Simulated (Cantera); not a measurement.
A perfectly stirred reactor is fed with 1.66 % C₂H₄, 0.587 % O₂, 97.8 % N₂, equivalence ratio 8.5, at 10.9 atm; it is held at 1575 K, and followed from long to short residence time.

Cantera simulation using GRI-Mech 3.0 (53 species, 325 reactions); the numbers are that mechanism's predictions, not measurements. GRI-Mech 3.0 was tuned for natural gas; its chemistry of ethylene as a main component is partial and can be far from experiment. GRI-Mech 3.0 stops at C3 and has no aromatics, soot or wall deposition, so with more carbon than oxygen in the feed, carbon stays in small species such as C2H2 where larger ones or solid carbon would form.

x: mole fraction; the columns are a selection and need not sum to one.

```csv
τ (s),x C₂H₄,x O₂,x N₂O,x H₂O,x HO₂
1.5,0.000277,1.84e-5,1.16e-10,0.00277,5.18e-9
0.52,0.000298,4.61e-5,3.13e-10,0.00341,1.44e-8
0.18,0.000365,9.98e-5,7.68e-10,0.00374,3.75e-8
0.060,0.000510,0.000191,?,0.00385,9.38e-8
0.020,0.000772,0.000330,?,0.00381,2.17e-7
0.0070,0.00121,0.000524,?,0.00364,4.50e-7
0.0024,0.00196,0.000804,?,0.00333,8.82e-7
0.00081,0.00320,0.00119,?,0.00289,1.64e-6
0.00027,0.00509,0.00170,?,0.00237,2.98e-6
```

### Question
Fill in the missing entries.

### Answer

- 0.060, x N₂O: 1.71e-9
- 0.020, x N₂O: 3.30e-9
- 0.0070, x N₂O: 5.40e-9
- 0.0024, x N₂O: 7.83e-9
- 0.00081, x N₂O: 1.00e-8
- 0.00027, x N₂O: 1.14e-8
